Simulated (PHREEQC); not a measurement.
Part of a PHREEQC output (ion-association model, wateq4f.dat) (species under 1e-09 mol/kgw left out):

```
Initial solution 1.

-----------------------------Solution composition------------------------------

	Elements           Molality       Moles

	Cl                6.300e-03   6.300e-03
	K                 6.300e-03   6.300e-03
	S(6)              1.400e-03   1.400e-03
	Zn                1.400e-03   1.400e-03

----------------------------Description of solution----------------------------

                                       pH  =   6.184      Charge balance
                                       pe  =   4.000
                        Activity of water  =   1.000
                 Ionic strength (mol/kgw)  =   1.126e-02
                       Mass of water (kg)  =   1.000e+00
                 Total alkalinity (eq/kg)  =   1.818e-16
                       Temperature (°C)  =  10.00
                  Electrical balance (eq)  =   1.538e-15
 Percent error, 100*(Cat-|An|)/(Cat+|An|)  =   0.00
                               Iterations  =   5
                                  Total H  = 1.110124e+02
                                  Total O  = 5.551182e+01

----------------------------Distribution of species----------------------------

                                               Log       Log       Log    mole V
   Species          Molality    Activity  Molality  Activity     Gamma  cm³/mol

   H+              7.187e-07   6.550e-07    -6.143    -6.184    -0.040      0.00
   OH-             4.977e-09   4.465e-09    -8.303    -8.350    -0.047     (0)
   H2O             5.551e+01   9.997e-01     1.744    -0.000     0.000     18.02
Cl            6.300e-03
   Cl-             6.293e-03   5.648e-03    -2.201    -2.248    -0.047     (0)
   ZnCl+           7.044e-06   6.330e-06    -5.152    -5.199    -0.046     (0)
   ZnOHCl          2.379e-07   2.385e-07    -6.624    -6.623     0.001     (0)
   ZnCl2           3.504e-08   3.513e-08    -7.455    -7.454     0.001     (0)
K             6.300e-03
   K+              6.273e-03   5.630e-03    -2.203    -2.249    -0.047     (0)
   KSO4-           2.699e-05   2.436e-05    -4.569    -4.613    -0.045     (0)
S(6)          1.400e-03
   SO4-2           1.229e-03   8.111e-04    -2.910    -3.091    -0.181     (0)
   ZnSO4           1.403e-04   1.407e-04    -3.853    -3.852     0.001     (0)
   KSO4-           2.699e-05   2.436e-05    -4.569    -4.613    -0.045     (0)
   Zn(SO4)2-2      1.601e-06   1.048e-06    -5.795    -5.980    -0.184     (0)
   HSO4-           4.227e-08   3.804e-08    -7.374    -7.420    -0.046     (0)
Zn            1.400e-03
   Zn+2            1.250e-03   8.356e-04    -2.903    -3.078    -0.175     (0)
   ZnSO4           1.403e-04   1.407e-04    -3.853    -3.852     0.001     (0)
   ZnCl+           7.044e-06   6.330e-06    -5.152    -5.199    -0.046     (0)
   Zn(SO4)2-2      1.601e-06   1.048e-06    -5.795    -5.980    -0.184     (0)
   ZnOH+           4.692e-07   4.220e-07    -6.329    -6.375    -0.046     (0)
   ZnOHCl          2.379e-07   2.385e-07    -6.624    -6.623     0.001     (0)
   ZnCl2           3.504e-08   3.513e-08    -7.455    -7.454     0.001     (0)
   Zn(OH)2         2.444e-08   2.450e-08    -7.612    -7.611     0.001     (0)

------------------------------Saturation indices-------------------------------

  Phase               SI** log IAP   log K(283 K,   1 atm)

  Bianchite        -4.41     -6.17   -1.76  ZnSO4:6H2O
  Goslarite        -4.08     -6.17   -2.09  ZnSO4:7H2O
  H2(g)           -20.37    -23.45   -3.08  H2
  H2O(g)           -1.92     -0.00    1.92  H2O
  O2(g)           -47.81    -50.58   -2.77  O2
  Zincite(c)       -2.70      9.29   11.99  ZnO
  Zincosite        -9.92     -6.17    3.76  ZnSO4
  Zn(OH)2-a        -3.16      9.29   12.45  Zn(OH)2
  Zn(OH)2-b        -2.46      9.29   11.75  Zn(OH)2
  Zn(OH)2-c        -2.91      9.29   12.20  Zn(OH)2
  Zn(OH)2-e        -2.21      9.29   11.50  Zn(OH)2
  Zn(OH)2-g        -2.42      9.29   11.71  Zn(OH)2
  Zn2(OH)2SO4      -4.38      3.12    7.50  Zn2(OH)2SO4
  Zn2(OH)3Cl       -5.05     10.15   15.20  Zn2(OH)3Cl
  Zn3O(SO4)2      -24.48     -3.05   21.43  ZnO:2ZnSO4
  Zn4(OH)6SO4      -6.70     21.70   28.40  Zn4(OH)6SO4
  Zn5(OH)8Cl2      -8.92     29.58   38.50  Zn5(OH)8Cl2
  ZnCl2           -15.28     -7.57    7.71  ZnCl2
  ZnMetal         -38.26    -11.08   27.19  Zn
  ZnO(a)           -2.02      9.29   11.31  ZnO
  ZnSO4:H2O        -6.01     -6.17   -0.16  ZnSO4:H2O

**For a gas, SI = log10(fugacity). Fugacity = pressure * phi / 1 atm.
  For ideal gases, phi = 1.
```

**Question.** What share of the S does its main species hold, and what mean charge does dissolved S carry?

**Answer.** SO4-2 holds 88 % of the S; over all its species the charge per S is -1.78.

No solid was allowed to form. Complexes and solids missing from the database can't appear. Constants without temperature data keep their 25 °C values here. Rows of some solids may be left out of the saturation table. The pe isn't typed and stays at its default of 4, so the indices of metals, sulfur and redox gases mean little. Solids whose constants lack an enthalpy keep their 25 °C log K in the table.
